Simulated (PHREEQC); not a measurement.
PHREEQC input (ion-association model, wateq4f.dat):

```
SOLUTION 1
  temp 15
  units mol/kgw
  pH 7 charge
  F 0.161502
  K 0.0011
  Si 6.7e-05
END
```

Output (species under 1e-12 mol/kgw left out):

```
Initial solution 1.

-----------------------------Solution composition------------------------------

	Elements           Molality       Moles

	F                 1.615e-01   1.615e-01
	K                 1.100e-03   1.100e-03
	Si                6.700e-05   6.700e-05

----------------------------Description of solution----------------------------

                                       pH  =   2.032      Charge balance
                                       pe  =   4.000
                        Activity of water  =   0.998
                 Ionic strength (mol/kgw)  =   1.136e-02
                       Mass of water (kg)  =   1.000e+00
                 Total alkalinity (eq/kg)  =  -1.604e-01
                       Temperature (°C)  =  15.00
                  Electrical balance (eq)  =  -9.744e-17
 Percent error, 100*(Cat-|An|)/(Cat+|An|)  =  -0.00
                               Iterations  =  20
                                  Total H  = 1.111726e+02
                                  Total O  = 5.550622e+01

----------------------------Distribution of species----------------------------

                                               Log       Log       Log    mole V
   Species          Molality    Activity  Molality  Activity     Gamma  cm³/mol

   H+              1.019e-02   9.282e-03    -1.992    -2.032    -0.041      0.00
   H2O             5.551e+01   9.976e-01     1.744    -0.001     0.000     18.03
F             1.615e-01
   HF              8.875e-02   8.898e-02    -1.052    -1.051     0.001     (0)
   H2F2            2.927e-02   2.935e-02    -1.534    -1.532     0.001     (0)
   F-              8.507e-03   7.623e-03    -2.070    -2.118    -0.048     (0)
   HF2-            2.654e-03   2.378e-03    -2.576    -2.624    -0.048     (0)
   SiF6-2          6.700e-05   4.405e-05    -4.174    -4.356    -0.182     (0)
K             1.100e-03
   K+              1.100e-03   9.861e-04    -2.959    -3.006    -0.047     (0)
Si            6.700e-05
   SiF6-2          6.700e-05   4.405e-05    -4.174    -4.356    -0.182     (0)

------------------------------Saturation indices-------------------------------

  Phase               SI** log IAP   log K(288 K,   1 atm)

  Chalcedony      -10.44    -14.12   -3.67  SiO2
  Cristobalite    -10.39    -14.12   -3.73  SiO2
  H2(g)           -12.06    -15.17   -3.11  H2
  H2O(g)           -1.78     -0.00    1.78  H2O
  O2(g)           -62.57    -65.38   -2.81  O2
  Quartz           -9.98    -14.12   -4.13  SiO2
  Silicagel       -10.98    -14.12   -3.13  SiO2
  SiO2(a)         -11.32    -14.12   -2.80  SiO2

**For a gas, SI = log10(fugacity). Fugacity = pressure * phi / 1 atm.
  For ideal gases, phi = 1.
```

Precipitation was switched off in this run. wateq4f.dat counts part of the HF as a dimer, H2F2, which phreeqc.dat doesn't know; its constant is uncertain. SiF6-2 is the database's only silicon fluoride. Rows of some solids may be left out of the saturation table. The pe isn't typed and stays at its default of 4, so the indices of metals, sulfur and redox gases mean little. Solids whose constants lack an enthalpy keep their 25 °C log K in the table.
